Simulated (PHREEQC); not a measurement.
Part of a PHREEQC output (ion-association model, phreeqc.dat) (species under 1e-09 mol/kgw left out):

```
Initial solution 1.

-----------------------------Solution composition------------------------------

	Elements           Molality       Moles

	Cl                1.540e-03   1.540e-03
	Cu(2)             7.700e-04   7.700e-04
	F                 1.100e-01   1.100e-01
	S(6)              3.900e-03   3.900e-03
	Zn                3.900e-03   3.900e-03

----------------------------Description of solution----------------------------

                                       pH  =   2.042      Charge balance
                                       pe  =   4.000
    Specific Conductance (µS/cm,  25°C)  = 4423
                        Density (g/cm³)  =   0.99870
                               Volume (L)  =   1.00424
                        Activity of water  =   0.998
                 Ionic strength (mol/kgw)  =   2.413e-02
                       Mass of water (kg)  =   1.000e+00
                 Total alkalinity (eq/kg)  =  -1.100e-01
                       Temperature (°C)  =  25.00
                  Electrical balance (eq)  =   1.973e-11
 Percent error, 100*(Cat-|An|)/(Cat+|An|)  =   0.00
                               Iterations  =   8
                                  Total H  = 1.111224e+02
                                  Total O  = 5.552182e+01

----------------------------Distribution of species----------------------------

                                               Log       Log       Log    mole V
   Species          Molality    Activity  Molality  Activity     Gamma  cm³/mol

   H+              1.030e-02   9.086e-03    -1.987    -2.042    -0.054      0.00
   H2O             5.551e+01   9.978e-01     1.744    -0.001     0.000     18.07
Cl            1.540e-03
   Cl-             1.531e-03   1.314e-03    -2.815    -2.881    -0.066     18.19
   ZnCl+           7.339e-06   6.307e-06    -5.134    -5.200    -0.066    -13.89
   CuCl+           1.481e-06   1.273e-06    -5.830    -5.895    -0.066      0.76
   ZnCl2           8.630e-09   8.678e-09    -8.064    -8.062     0.002    102.03
Cu(2)         7.700e-04
   Cu+2            6.292e-04   3.598e-04    -3.201    -3.444    -0.243    -26.26
   CuSO4           8.579e-05   8.626e-05    -4.067    -4.064     0.002     13.09
   CuF+            5.358e-05   4.614e-05    -4.271    -4.336    -0.065     (0)
   CuCl+           1.481e-06   1.273e-06    -5.830    -5.895    -0.066      0.76
F             1.100e-01
   HF              9.549e-02   9.602e-02    -1.020    -1.018     0.002     12.50
   F-              8.226e-03   7.046e-03    -2.085    -2.152    -0.067     -1.20
   HF2-            3.014e-03   2.596e-03    -2.521    -2.586    -0.065     22.18
   ZnF+            2.061e-04   1.775e-04    -3.686    -3.751    -0.065     (0)
   CuF+            5.358e-05   4.614e-05    -4.271    -4.336    -0.065     (0)
S(6)          3.900e-03
   SO4-2           2.105e-03   1.174e-03    -2.677    -2.930    -0.253     14.98
   HSO4-           1.204e-03   1.037e-03    -2.919    -2.984    -0.065     40.39
   ZnSO4           4.882e-04   4.909e-04    -3.311    -3.309     0.002     21.71
   CuSO4           8.579e-05   8.626e-05    -4.067    -4.064     0.002     13.09
   Zn(SO4)2-2      8.516e-06   4.685e-06    -5.070    -5.329    -0.260    -12.50
Zn            3.900e-03
   Zn+2            3.190e-03   1.783e-03    -2.496    -2.749    -0.253    -25.01
   ZnSO4           4.882e-04   4.909e-04    -3.311    -3.309     0.002     21.71
   ZnF+            2.061e-04   1.775e-04    -3.686    -3.751    -0.065     (0)
   Zn(SO4)2-2      8.516e-06   4.685e-06    -5.070    -5.329    -0.260    -12.50
   ZnCl+           7.339e-06   6.307e-06    -5.134    -5.200    -0.066    -13.89
   ZnCl2           8.630e-09   8.678e-09    -8.064    -8.062     0.002    102.03

------------------------------Saturation indices-------------------------------

  Phase               SI** log IAP   log K(298 K,   1 atm)

  H2(g)           -12.13    -15.23   -3.10  H2
  H2O(g)           -1.50     -0.00    1.50  H2O
  O2(g)           -59.02    -61.92   -2.89  O2
  Zn(OH)2(e)      -10.17      1.33   11.50  Zn(OH)2

**For a gas, SI = log10(fugacity). Fugacity = pressure * phi / 1 atm.
  For ideal gases, phi = 1.
```

Problem. What share of the Cu does its main species hold, and what mean charge does dissolved Cu carry?

Solution. Cu+2 holds 82 % of the Cu; over all its species the charge per Cu is 1.71.

Precipitation was switched off in this run. Rows of some solids may be left out of the saturation table. The pe isn't typed and stays at its default of 4, so the indices of metals, sulfur and redox gases mean little. The printed conductance leaves out ions that have no diffusion coefficient in the database.
